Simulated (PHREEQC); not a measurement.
PHREEQC input (ion-association model, wateq4f.dat):

```
SOLUTION_SPECIES
  PO4-3 + 3H+ = H3PO4  # constants of phreeqc.dat
    -log_k 21.721
    -delta_h -10.1 kJ
SOLUTION 1
  temp 25
  units mmol/kgw
  pH 7 charge
  S(6) 40
  Fe(2) 40
  Cl 17.44
  Zn 0.22
  P 0.28
  Na 17.28
END
```

Output (species under 1e-10 mol/kgw left out):

```
Initial solution 1.

-----------------------------Solution composition------------------------------

	Elements           Molality       Moles

	Cl                1.744e-02   1.744e-02
	Fe(2)             4.000e-02   4.000e-02
	Na                1.728e-02   1.728e-02
	P                 2.800e-04   2.800e-04
	S(6)              4.000e-02   4.000e-02
	Zn                2.200e-04   2.200e-04

----------------------------Description of solution----------------------------

                                       pH  =   5.213      Charge balance
                                       pe  =   4.000
                        Activity of water  =   0.998
                 Ionic strength (mol/kgw)  =   1.172e-01
                       Mass of water (kg)  =   1.000e+00
                 Total alkalinity (eq/kg)  =   5.428e-19
                       Temperature (°C)  =  25.00
                  Electrical balance (eq)  =   8.280e-17
 Percent error, 100*(Cat-|An|)/(Cat+|An|)  =   0.00
                               Iterations  =  11
                                  Total H  = 1.110130e+02
                                  Total O  = 5.566734e+01

----------------------------Distribution of species----------------------------

                                               Log       Log       Log    mole V
   Species          Molality    Activity  Molality  Activity     Gamma  cm³/mol

   H+              7.486e-06   6.130e-06    -5.126    -5.213    -0.087      0.00
   OH-             2.176e-09   1.630e-09    -8.662    -8.788    -0.125     (0)
   H2O             5.551e+01   9.983e-01     1.744    -0.001     0.000     18.07
Cl            1.744e-02
   Cl-             1.722e-02   1.295e-02    -1.764    -1.888    -0.124     (0)
   FeCl+           2.219e-04   1.715e-04    -3.654    -3.766    -0.112     (0)
   ZnCl+           2.002e-06   1.517e-06    -5.699    -5.819    -0.120     (0)
   ZnCl2           2.003e-08   2.058e-08    -7.698    -7.687     0.012     (0)
   ZnOHCl          2.959e-09   3.040e-09    -8.529    -8.517     0.012     (0)
   ZnCl3-          3.947e-10   2.991e-10    -9.404    -9.524    -0.120     (0)
Fe(2)         4.000e-02
   Fe+2            2.507e-02   9.594e-03    -1.601    -2.018    -0.417     (0)
   FeSO4           1.448e-02   1.487e-02    -1.839    -1.828     0.012     (0)
   FeCl+           2.219e-04   1.715e-04    -3.654    -3.766    -0.112     (0)
   FeH2PO4+        2.198e-04   1.712e-04    -3.658    -3.767    -0.109     (0)
   FeHPO4          1.340e-05   1.377e-05    -4.873    -4.861     0.012     (0)
   FeHSO4+         7.759e-07   5.993e-07    -6.110    -6.222    -0.112     (0)
   FeOH+           6.391e-07   4.941e-07    -6.194    -6.306    -0.112     (0)
Na            1.728e-02
   Na+             1.656e-02   1.281e-02    -1.781    -1.893    -0.112     (0)
   NaSO4-          7.187e-04   5.596e-04    -3.143    -3.252    -0.109     (0)
   NaHPO4-         1.156e-08   9.003e-09    -7.937    -8.046    -0.109     (0)
P             2.800e-04
   FeH2PO4+        2.198e-04   1.712e-04    -3.658    -3.767    -0.109     (0)
   H2PO4-          4.572e-05   3.560e-05    -4.340    -4.449    -0.109     (0)
   FeHPO4          1.340e-05   1.377e-05    -4.873    -4.861     0.012     (0)
   HPO4-2          1.009e-06   3.606e-07    -5.996    -6.443    -0.447     (0)
   H3PO4           3.127e-08   3.213e-08    -7.505    -7.493     0.012     (0)
   NaHPO4-         1.156e-08   9.003e-09    -7.937    -8.046    -0.109     (0)
S(6)          4.000e-02
   SO4-2           2.467e-02   8.718e-03    -1.608    -2.060    -0.452     (0)
   FeSO4           1.448e-02   1.487e-02    -1.839    -1.828     0.012     (0)
   NaSO4-          7.187e-04   5.596e-04    -3.143    -3.252    -0.109     (0)
   ZnSO4           8.657e-05   8.894e-05    -4.063    -4.051     0.012     (0)
   Zn(SO4)2-2      1.771e-05   6.303e-06    -4.752    -5.200    -0.449     (0)
   HSO4-           6.786e-06   5.196e-06    -5.168    -5.284    -0.116     (0)
   FeHSO4+         7.759e-07   5.993e-07    -6.110    -6.222    -0.112     (0)
Zn            2.200e-04
   Zn+2            1.137e-04   4.352e-05    -3.944    -4.361    -0.417     (0)
   ZnSO4           8.657e-05   8.894e-05    -4.063    -4.051     0.012     (0)
   Zn(SO4)2-2      1.771e-05   6.303e-06    -4.752    -5.200    -0.449     (0)
   ZnCl+           2.002e-06   1.517e-06    -5.699    -5.819    -0.120     (0)
   ZnCl2           2.003e-08   2.058e-08    -7.698    -7.687     0.012     (0)
   ZnOH+           1.006e-08   7.770e-09    -7.997    -8.110    -0.112     (0)
   ZnOHCl          2.959e-09   3.040e-09    -8.529    -8.517     0.012     (0)
   ZnCl3-          3.947e-10   2.991e-10    -9.404    -9.524    -0.120     (0)

------------------------------Saturation indices-------------------------------

  Phase               SI** log IAP   log K(298 K,   1 atm)

  Bianchite        -4.66     -6.43   -1.76  ZnSO4:6H2O
  Goslarite        -4.47     -6.43   -1.96  ZnSO4:7H2O
  H2(g)           -18.43    -21.58   -3.15  H2
  H2O(g)           -1.51     -0.00    1.51  H2O
  Halite           -5.36     -3.78    1.58  NaCl
  Melanterite      -1.87     -4.08   -2.21  FeSO4:7H2O
  Mirabilite       -4.74     -5.85   -1.11  Na2SO4:10H2O
  O2(g)           -46.34    -49.23   -2.89  O2
  Thenardite       -5.67     -5.84   -0.18  Na2SO4
  Vivianite         2.79    -33.21  -36.00  Fe3(PO4)2:8H2O
  Zincite(c)       -5.08      6.06   11.14  ZnO
  Zincosite        -9.43     -6.42    3.01  ZnSO4
  Zn(OH)2-a        -6.39      6.06   12.45  Zn(OH)2
  Zn(OH)2-b        -5.69      6.06   11.75  Zn(OH)2
  Zn(OH)2-c        -6.14      6.06   12.20  Zn(OH)2
  Zn(OH)2-e        -5.44      6.06   11.50  Zn(OH)2
  Zn(OH)2-g        -5.65      6.06   11.71  Zn(OH)2
  Zn2(OH)2SO4      -7.86     -0.36    7.50  Zn2(OH)2SO4
  Zn2(OH)3Cl      -10.17      5.03   15.20  Zn2(OH)3Cl
  Zn3(PO4)2:4w     -8.20    -40.24  -32.04  Zn3(PO4)2:4H2O
  Zn3O(SO4)2      -25.80     -6.78   19.02  ZnO:2ZnSO4
  Zn4(OH)6SO4     -16.63     11.77   28.40  Zn4(OH)6SO4
  Zn5(OH)8Cl2     -22.39     16.11   38.50  Zn5(OH)8Cl2
  ZnCl2           -15.17     -8.14    7.03  ZnCl2
  ZnMetal         -38.12    -12.36   25.76  Zn
  ZnO(a)           -5.25      6.06   11.31  ZnO
  ZnSO4:H2O        -5.85     -6.42   -0.57  ZnSO4:H2O

**For a gas, SI = log10(fugacity). Fugacity = pressure * phi / 1 atm.
  For ideal gases, phi = 1.
```

Precipitation was switched off in this run. The solution is supersaturated, for example in Vivianite, so a real one may precipitate; this is no full list. H3PO4, which wateq4f.dat lacks, is added to it with the constant of phreeqc.dat. The database has no phosphate complexes of Zn. Rows of some solids may be left out of the saturation table. The pe isn't typed and stays at its default of 4, so the indices of metals, sulfur and redox gases mean little.
